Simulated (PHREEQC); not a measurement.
PHREEQC input (ion-association model, wateq4f.dat):

```
SOLUTION_MASTER_SPECIES
  Tma  Tma+  0  Tma  74.145  # tetramethylammonium, taken as a free cation
SOLUTION_SPECIES
  Tma+ = Tma+
    -log_k 0
    -gamma 4.0 0
SOLUTION 1
  temp 10
  units mol/kgw
  pH 7 charge
  Cl 0.91118
  K 0.91
  Tma 0.0008
  Ba 0.00059
END
```

Output (species under 1e-12 mol/kgw left out):

```
Initial solution 1.

-----------------------------Solution composition------------------------------

	Elements           Molality       Moles

	Ba                5.900e-04   5.900e-04
	Cl                9.112e-01   9.112e-01
	K                 9.100e-01   9.100e-01
	Tma               8.000e-04   8.000e-04

----------------------------Description of solution----------------------------

                                       pH  =  11.223      Charge balance
                                       pe  =   4.000
                        Activity of water  =   0.969
                 Ionic strength (mol/kgw)  =   9.126e-01
                       Mass of water (kg)  =   1.000e+00
                 Total alkalinity (eq/kg)  =   8.000e-04
                       Temperature (°C)  =  10.00
                  Electrical balance (eq)  =  -1.600e-12
 Percent error, 100*(Cat-|An|)/(Cat+|An|)  =  -0.00
                               Iterations  =   8
                                  Total H  = 1.110132e+02
                                  Total O  = 5.550702e+01

----------------------------Distribution of species----------------------------

                                               Log       Log       Log    mole V
   Species          Molality    Activity  Molality  Activity     Gamma  cm³/mol

   OH-             7.991e-04   4.733e-04    -3.097    -3.325    -0.228     (0)
   H+              7.988e-12   5.990e-12   -11.098   -11.223    -0.125      0.00
   H2O             5.551e+01   9.690e-01     1.744    -0.014     0.000     18.02
Ba            5.900e-04
   Ba+2            5.891e-04   1.063e-04    -3.230    -3.974    -0.744     (0)
   BaOH+           8.939e-07   5.826e-07    -6.049    -6.235    -0.186     (0)
Cl            9.112e-01
   Cl-             9.112e-01   5.569e-01    -0.040    -0.254    -0.214     (0)
K             9.100e-01
   K+              9.100e-01   5.562e-01    -0.041    -0.255    -0.214     (0)
Tma           8.000e-04
   Tma+            8.000e-04   4.913e-04    -3.097    -3.309    -0.212     (0)

------------------------------Saturation indices-------------------------------

  Phase               SI** log IAP   log K(283 K,   1 atm)

  H2(g)           -30.45    -33.53   -3.08  H2
  H2O(g)           -1.93     -0.01    1.92  H2O
  O2(g)           -27.69    -30.45   -2.77  O2

**For a gas, SI = log10(fugacity). Fugacity = pressure * phi / 1 atm.
  For ideal gases, phi = 1.
```

This is a speciation only: nothing precipitates in the calculation. Ionic strength above about 0.7 mol/kgw puts this run outside the model's range. (CH3)4N+ isn't in the database: it is added as a free cation with an ion size of 4 Å. At this temperature some constants are extrapolated from 25 °C, and those without enthalpy data are left unchanged. Rows of some solids may be left out of the saturation table. The pe isn't typed and stays at its default of 4, so the indices of metals, sulfur and redox gases mean little. Solids whose constants lack an enthalpy keep their 25 °C log K in the table.
